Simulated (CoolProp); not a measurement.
R1234ze(E) at 282.8 K and 0.241 MPa flows at 0.073 m/s in a round tube of 4.6 mm bore and 1.5 µm roughness, fully developed (64/Re and Nu = 3.66 if laminar; Colebrook and Gnielinski if turbulent). Each further row changes one setting.

The numbers come from the reference Helmholtz-energy equation of state, Thol 2016 in CoolProp.

| case | Reynolds number | Darcy friction factor | pressure drop (Pa/m) | heat-transfer coefficient (W/(m² K)) | mass flow (kg/h) |
|---|---|---|---|---|---|
| as stated | (withheld) | 0.178 | (withheld) | 9.85 | (withheld) |
| velocity 0.146 m/s | 721 | 0.0888 | (withheld) | 9.85 | 0.110 |
| diameter 9.2 mm | 721 | 0.0888 | (withheld) | 4.93 | (withheld) |

Q: What belongs in the gaps?

A: 
- as stated, Reynolds number: 360
- as stated, pressure drop (Pa/m): 1.29
- as stated, mass flow (kg/h): 0.0549
- velocity 0.146 m/s, pressure drop (Pa/m): 2.59
- diameter 9.2 mm, pressure drop (Pa/m): 0.323
- diameter 9.2 mm, mass flow (kg/h): 0.220

Viscosity comes from a separate model (Bell 2016), an estimate that may be off by 10 % or more. Thermal conductivity comes from a separate model (Perkins 2011).
